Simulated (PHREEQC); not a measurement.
Part of a PHREEQC output (ion-association model, wateq4f.dat) (species under 1e-09 mol/kgw left out):

```
Initial solution 1.

-----------------------------Solution composition------------------------------

	Elements           Molality       Moles

	Ca                2.400e-04   2.400e-04
	Cl                1.448e-02   1.448e-02
	Na                3.000e-03   3.000e-03
	Ni                6.300e-02   6.300e-02
	S(6)              6.450e-02   6.450e-02

----------------------------Description of solution----------------------------

                                       pH  =   2.438      Charge balance
                                       pe  =   4.000
                        Activity of water  =   0.998
                 Ionic strength (mol/kgw)  =   1.498e-01
                       Mass of water (kg)  =   1.000e+00
                 Total alkalinity (eq/kg)  =  -1.400e-02
                       Temperature (°C)  =  57.00
                  Electrical balance (eq)  =  -1.098e-14
 Percent error, 100*(Cat-|An|)/(Cat+|An|)  =  -0.00
                               Iterations  =  12
                                  Total H  = 1.110264e+02
                                  Total O  = 5.576422e+01

----------------------------Distribution of species----------------------------

                                               Log       Log       Log    mole V
   Species          Molality    Activity  Molality  Activity     Gamma  cm³/mol

   H+              4.565e-03   3.651e-03    -2.341    -2.438    -0.097      0.00
   H2O             5.551e+01   9.979e-01     1.744    -0.001     0.000     18.30
Ca            2.400e-04
   Ca+2            1.349e-04   4.410e-05    -3.870    -4.356    -0.485     (0)
   CaSO4           1.002e-04   1.037e-04    -3.999    -3.984     0.015     (0)
   CaHSO4+         4.934e-06   3.683e-06    -5.307    -5.434    -0.127     (0)
Cl            1.448e-02
   Cl-             1.406e-02   1.013e-02    -1.852    -1.994    -0.142     (0)
   NiCl+           3.955e-04   2.952e-04    -3.403    -3.530    -0.127     (0)
   NiCl2           1.049e-05   1.086e-05    -4.979    -4.964     0.015     (0)
Na            3.000e-03
   Na+             2.847e-03   2.124e-03    -2.546    -2.673    -0.127     (0)
   NaSO4-          1.530e-04   1.151e-04    -3.815    -3.939    -0.124     (0)
Ni            6.300e-02
   Ni+2            3.735e-02   1.160e-02    -1.428    -1.936    -0.508     (0)
   NiSO4           2.521e-02   2.610e-02    -1.598    -1.583     0.015     (0)
   NiCl+           3.955e-04   2.952e-04    -3.403    -3.530    -0.127     (0)
   Ni(SO4)2-2      3.168e-05   9.836e-06    -4.499    -5.007    -0.508     (0)
   NiCl2           1.049e-05   1.086e-05    -4.979    -4.964     0.015     (0)
   NiOH+           4.471e-09   3.337e-09    -8.350    -8.477    -0.127     (0)
S(6)          6.450e-02
   SO4-2           2.954e-02   9.000e-03    -1.530    -2.046    -0.516     (0)
   NiSO4           2.521e-02   2.610e-02    -1.598    -1.583     0.015     (0)
   HSO4-           9.430e-03   6.946e-03    -2.025    -2.158    -0.133     (0)
   NaSO4-          1.530e-04   1.151e-04    -3.815    -3.939    -0.124     (0)
   CaSO4           1.002e-04   1.037e-04    -3.999    -3.984     0.015     (0)
   Ni(SO4)2-2      3.168e-05   9.836e-06    -4.499    -5.007    -0.508     (0)
   CaHSO4+         4.934e-06   3.683e-06    -5.307    -5.434    -0.127     (0)

------------------------------Saturation indices-------------------------------

  Phase               SI** log IAP   log K(330 K,   1 atm)

  Bunsenite        -7.81      2.94   10.75  NiO
  Gypsum           -1.76     -6.40   -4.64  CaSO4:2H2O
  H2(g)           -12.88    -16.15   -3.27  H2
  H2O(g)           -0.76     -0.00    0.76  H2O
  Halite           -6.31     -4.67    1.65  NaCl
  Mirabilite       -7.64     -7.40    0.23  Na2SO4:10H2O
  Morenosite       -1.84     -3.99   -2.15  NiSO4:7H2O
  Ni(OH)2         -10.03      2.94   12.96  Ni(OH)2
  Ni4(OH)6SO4     -27.17      4.83   32.00  Ni4(OH)6SO4
  O2(g)           -47.70    -50.76   -3.06  O2
  Portlandite     -20.08      0.52   20.60  Ca(OH)2
  Retgersite       -2.03     -3.99   -1.96  NiSO4:6H2O
  Thenardite       -7.17     -7.39   -0.22  Na2SO4

**For a gas, SI = log10(fugacity). Fugacity = pressure * phi / 1 atm.
  For ideal gases, phi = 1.
```

### Question
What share of the Ca does its main species hold, and what mean charge does dissolved Ca carry?

### Answer
Ca+2 holds 56 % of the Ca; over all its species the charge per Ca is 1.14.

Precipitation was switched off in this run. Complexes and solids missing from the database can't appear. At this temperature some constants are extrapolated from 25 °C, and those without enthalpy data are left unchanged. Rows of some solids may be left out of the saturation table. The pe isn't typed and stays at its default of 4, so the indices of metals, sulfur and redox gases mean little. Solids whose constants lack an enthalpy keep their 25 °C log K in the table.
